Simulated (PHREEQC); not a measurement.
**Brine**

Make-up at 20 °C: 1.6 mol NaOH, 0.059 mol CaCl2 and 0.12 mol KBr per kg of water. Closed to the air; pH follows from the charge balance.

Model: Pitzer model, pitzer.dat, run in PHREEQC.

Question: Give the saturation index SI = log(IAP/K) of Sylvite (KCl), Portlandite (Ca(OH)2), Halite (NaCl), before anything precipitates. Which could form?

Answer: Sylvite -3.05; Portlandite +2.18; Halite -2.70. Supersaturated: Portlandite. (pH 14.20.)

In brines, pH and single-ion activities rest on the MacInnes convention.
